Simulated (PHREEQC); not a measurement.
Part of a PHREEQC output (Pitzer model, pitzer.dat) (species under 1e-09 mol/kgw left out):

```
Initial solution 1.

-----------------------------Solution composition------------------------------

	Elements           Molality       Moles

	S(6)              3.600e-02   3.600e-02
	Si                7.400e-07   7.400e-07

----------------------------Description of solution----------------------------

                                       pH  =   1.448      Charge balance
                                       pe  =   4.000
    Specific Conductance (µS/cm,  55°C)  = 27082
                        Density (g/cm³)  =   0.98790
                               Volume (L)  =   1.01583
                        Activity of water  =   0.999
                 Ionic strength (mol/kgw)  =   5.145e-02
                       Mass of water (kg)  =   1.000e+00
                 Total alkalinity (eq/kg)  =  -7.200e-02
                       Temperature (°C)  =  55.00
                  Electrical balance (eq)  =   1.477e-12
 Percent error, 100*(Cat-|An|)/(Cat+|An|)  =   0.00
                               Iterations  =  16
                         Gamma iterations  =   4
                      Osmotic coefficient  =   0.92034
                         Density of water  =   0.98569
                                  Total H  = 1.110844e+02
                                  Total O  = 5.565022e+01

----------------------------Distribution of species----------------------------

                                                    MacInnes  MacInnes
                                MacInnes       Log       Log       Log    mole V
   Species          Molality    Activity  Molality  Activity     Gamma  cm³/mol

   H+              4.372e-02   3.563e-02    -1.359    -1.448    -0.089      0.00
   H2O             5.551e+01   9.987e-01     1.744    -0.001     0.000     18.28
S(6)          3.600e-02
   HSO4-           2.828e-02   2.324e-02    -1.549    -1.634    -0.085     41.57
   SO4-2           7.724e-03   2.859e-03    -2.112    -2.544    -0.432     16.72
Si            7.400e-07
   H4SiO4          7.400e-07   7.391e-07    -6.131    -6.131    -0.001     50.28

------------------------------Saturation indices-------------------------------

  Phase               SI** log IAP   log K(328 K,   1 atm)

  Chalcedony       -2.90     -6.13   -3.23  SiO2
  H2O(g)           -0.81     -0.00    0.81  H2O
  Quartz           -2.55     -6.13   -3.58  SiO2
  SiO2(a)          -3.70     -6.13   -2.43  SiO2

**For a gas, SI = log10(fugacity). Fugacity = pressure * phi / 1 atm.
  For ideal gases, phi = 1.
```

### Question
What share of the S does its main species hold, and what mean charge does dissolved S carry?

### Answer
HSO4- holds 79 % of the S; over all its species the charge per S is -1.21.

No solid was allowed to form. Constants without temperature data keep their 25 °C values here. Rows of some solids may be left out of the saturation table. The pe isn't typed and stays at its default of 4, so the indices of metals, sulfur and redox gases mean little. Solids whose constants lack an enthalpy keep their 25 °C log K in the table.
